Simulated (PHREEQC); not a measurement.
Predominance of As at 25 °C: total As 0.0002 mol/kgw, in an inert sodium salt; pH is set by adding NaOH or an inert acid, and the ionic strength runs from 0.0016 to 0.14 mol/kgw over the map. No CO2 enters from the air. The second axis is pe, inside the stability field of water, with full redox equilibrium. The run lets Arsenolite, As_native precipitate or redissolve, and no other solid.  Each point names the form that holds most of the As.

Equilibrium calculation in PHREEQC: ion-association model, wateq4f.dat.

### Question
At pe = 5, how does the predominant form change with pH (grid from 1 to 13, step 1)?

### Answer
H3AsO3 (aq) at pH 1 to 3; H2AsO4- at pH 4 to 7; HAsO4-2 at pH 8 to 11; AsO4-3 at pH 12 to 13.

### Question
At pe = 15, how does the predominant form change with pH (grid from 1 to 5, step 1)?

### Answer
H3AsO4 (aq) at pH 1 to 2; H2AsO4- at pH 3 to 5.

Phases and species missing from the database can't appear, and slow reactions may keep a real system off this map.
